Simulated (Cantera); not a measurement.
A closed system holds: 1 mol CHF₃, 0.15 mol F₂, equilibrated at 2300 K and 0.00133 bar.

These are equilibrium values from Cantera (NASA tables, ideal gas, pure condensed phases), not measurements of a reactor. Candidate condensed phases: C, C₆H₆, C₇H₈, C₈H₁₈; 95 gas species. Gases not in the tables: C₂F₆ and larger saturated fluorocarbons. Kinetics and transport are ignored.

What is the equilibrium state?


```
Quantity           Result
--------------  ---------
x(F)                0.476
x(HF)               0.354
x(CF₂)              0.157
x(CF)             0.00793
x(CF₄)            0.00357
x(CF₃)            0.00129
x(H)              6.21e-5
x(C₃)             1.25e-5
x(C₂F₂)           6.62e-6
n(C(graphite))  0.522 mol
gas amount      2.821 mol
```
